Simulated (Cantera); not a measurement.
Mixture: 12.3 % C₂H₄, 18.4 % O₂, 69.3 % N₂, at 100000 Pa, adiabatic and at constant pressure. Ignition delay is the time to a rise of 400 K.

Computed with Cantera and GRI-Mech 3.0 (53 species, 325 reactions). GRI-Mech 3.0 was tuned for natural gas; its chemistry of ethylene as a main component is partial and can be far from experiment. Where the delays flatten at high temperature, the 400 K rule measures the pace of heat release, not the induction time.

Problem. Predict: delay at 1275 K; delay at 1425 K; delay at 1575 K; delay at 1725 K; apparent activation energy between 1650 and 1800 K.

Solution. 
```
Item                                                   Result
--------------------------------------------------  ---------
delay at 1275 K                                      0.140 ms
delay at 1425 K                                       39.4 µs
delay at 1575 K                                       20.2 µs
delay at 1725 K                                       12.7 µs
apparent activation energy between 1650 and 1800 K  67 kJ/mol
```
